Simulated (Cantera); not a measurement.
Fluorocarbon and chlorocarbon gases: CF4

Feed: 1 mol CF4, equilibrated at 7.60 mbar.

Cantera equilibrium calculation (NASA polynomials, part measured and part estimated; ideal gas, pure solids and liquids). Candidate condensed phases: C; 13 gas species. Condensed phases not in the tables: fluorocarbon polymer. Gases not in the tables: C2F6 and larger saturated fluorocarbons. Kinetics and transport are ignored.

| T (K) | x CF4 | x F | x CF2 | x CF3 | x CF | x C2F4 | x F2 | x C2F2 |
|---|---|---|---|---|---|---|---|---|
| 673 | 1.00 | <1e-12 | <1e-12 | <1e-12 | <1e-12 | <1e-12 | <1e-12 | <1e-12 |
| 773 | 1.00 | <1e-12 | <1e-12 | <1e-12 | <1e-12 | <1e-12 | <1e-12 | <1e-12 |
| 873 | 1.00 | 1.44e-11 | <1e-12 | 1.40e-11 | <1e-12 | <1e-12 | <1e-12 | <1e-12 |
| 973 | 1.00 | 7.04e-10 | 3.39e-11 | 6.36e-10 | <1e-12 | <1e-12 | <1e-12 | <1e-12 |
| 1073 | 1.00 | 1.76e-8 | 2.05e-9 | 1.35e-8 | <1e-12 | <1e-12 | <1e-12 | <1e-12 |
| 1173 | 1.00 | 2.68e-7 | 5.44e-8 | 1.60e-7 | <1e-12 | <1e-12 | <1e-12 | <1e-12 |
| 1273 | 1.000 | 2.80e-6 | 7.87e-7 | 1.22e-6 | <1e-12 | 3.43e-12 | <1e-12 | <1e-12 |
| 1373 | 1.000 | 2.13e-5 | 7.27e-6 | 6.78e-6 | 1.40e-11 | 4.15e-11 | 1.60e-12 | <1e-12 |
| 1473 | 1.000 | 0.000125 | 4.80e-5 | 2.92e-5 | 3.51e-10 | 3.37e-10 | 2.05e-11 | <1e-12 |
| 1573 | 0.999 | 0.000592 | 0.000244 | 0.000104 | 5.69e-9 | 2.03e-9 | 1.93e-10 | 2.01e-12 |
| 1673 | 0.996 | 0.00234 | 0.00101 | 0.000314 | 6.50e-8 | 9.66e-9 | 1.39e-9 | 2.92e-11 |
| 1773 | 0.988 | 0.00789 | 0.00353 | 0.000831 | 5.59e-7 | 3.81e-8 | 8.06e-9 | 3.09e-10 |
| 1873 | 0.964 | 0.0233 | 0.0107 | 0.00196 | 3.80e-6 | 1.28e-7 | 3.83e-8 | 2.52e-9 |
x: gas mole fraction; nothing condenses.

From 673 K to 1873 K nothing is condensed. The main C-bearing gas is CF4 throughout.
